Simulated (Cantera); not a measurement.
Thermodynamics of metals in furnace atmospheres, feed Al + CO2 + N2

Input: 1 mol Al, a varied amount of CO2, 100 mol N2, held at 0.0210 bar.

Cantera equilibrium calculation (NASA polynomials, part measured and part estimated; ideal gas, pure solids and liquids). Candidate condensed phases: Al, AlN, Al2O3, C; 32 gas species. Mutual solubility and eutectic melting of coexisting phases are not modelled. The numbers say what is thermodynamically allowed, not how fast it happens.

Stable condensed phases:

```
T in °C \ n(CO2) in mol
         0.17 0.35 0.72  1.5    3    6   12   25
   1425     A    A    A    B    B    B    B    B
   1375     A    A    A    B    B    B    B    B
   1325     A    A    A    B    B    B    B    B
   1275     A    A    A    B    B    B    B    B
   1225     A    A    A    B    B    B    B    B
   1175     A    A    A    B    B    B    B    B
   1125     A    A    A    B    B    B    B    B
   1075     A    A    A    B    B    B    B    B
   1025     A    A    A    B    B    B    B    B
    975     A    A    C    B    B    B    B    B
    925     A    C    C    B    B    B    B    B
    875     C    C    C    B    B    B    B    B
    825     C    C    C    B    B    B    B    B
```

A: AlN + Al2O3; B: Al2O3; C: AlN + Al2O3 + C.
